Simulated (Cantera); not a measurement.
What does this Cantera script print?

```python
import numpy as np
import cantera as ct

gas_names = """
    H2O H2O2 O2 H2 Ca
""".split()
cond_names = """
    CaO(s) CaO(L) Ca(a) Ca(b) Ca(L) CaO2H2(s)
""".split()


def load(file, names, dense=False):
    # The tables refer to 1 bar. Condensed volumes are neglected.
    table = {s.name: s for s in ct.Species.list_from_file(file)}
    out = []
    for n in names:
        d = dict(table[n].input_data)
        d["thermo"] = dict(d["thermo"], **{"reference-pressure": 1e5})
        if dense:
            d["equation-of-state"] = {"model": "constant-volume", "density": "1e6 g/cm^3"}
        out.append(ct.Species.from_dict(d))
    return out


species = {s.name: s for s in load("nasa_gas.yaml", gas_names) + load("nasa_condensed.yaml", cond_names)}
# Each term lists the table entries of one substance; the one whose range holds T is used.
reactions = {
    'CaO + H2O(g) = H2O2(g) + Ca':
        [(-1, ['CaO(s)', 'CaO(L)']), (-1, ['H2O']), (1, ['H2O2']), (1, ['Ca(a)', 'Ca(b)', 'Ca(L)'])],
    'Ca(OH)2 = O2(g) + H2(g) + Ca(g)':
        [(-1, ['CaO2H2(s)']), (1, ['O2']), (1, ['H2']), (1, ['Ca'])],
}


def pick(names, T):
    return next(species[n] for n in names if species[n].thermo.min_temp <= T <= species[n].thermo.max_temp)


results = []
for label, terms in reactions.items():
    print(label)
    print("     T/K   dH/kJ  dS/(J/K)   dG/kJ   log10 K")
    for T in [300, 698, 748, 798, 848, 898, 948, 998]:
        used = [(nu, pick(names, T)) for nu, names in terms]
        dH = sum(nu * s.thermo.h(T) for nu, s in used) / 1e6
        dS = sum(nu * s.thermo.s(T) for nu, s in used) / 1e3
        dG = dH - T * dS / 1e3
        logK = -dG * 1e6 / (ct.gas_constant * T * np.log(10))
        results.append((label, T, dH, dS, dG, logK, [s.name for _, s in used]))
        print(f"{T:8g} {dH:8.1f} {dS:8.1f} {dG:8.1f} {logK:8.2f}")
```

Output:

```
CaO + H2O(g) = H2O2(g) + Ca
     T/K   dH/kJ  dS/(J/K)   dG/kJ   log10 K
     300    740.6     49.9    725.6  -126.34
     698    738.6     45.3    707.0   -52.91
     748    739.4     46.5    704.7   -49.21
     798    739.3     46.3    702.4   -45.97
     848    739.2     46.1    700.1   -43.12
     898    739.1     46.0    697.8   -40.59
     948    739.0     46.0    695.5   -38.32
     998    739.0     45.9    693.2   -36.28
Ca(OH)2 = O2(g) + H2(g) + Ca(g)
     T/K   dH/kJ  dS/(J/K)   dG/kJ   log10 K
     300   1163.9    407.2   1041.7  -181.37
     698   1155.4    390.3    883.0   -66.08
     748   1154.0    388.4    863.5   -60.30
     798   1152.6    386.5    844.2   -55.25
     848   1151.1    384.7    824.9   -50.81
     898   1149.6    382.9    805.7   -46.86
     948   1148.0    381.2    786.6   -43.34
     998   1146.4    379.6    767.6   -40.17
```

Cantera with NASA thermochemical tables; ideal gases at 1 bar, condensed phases pure. Condensed species are held in their standard states even where they would react or evaporate.
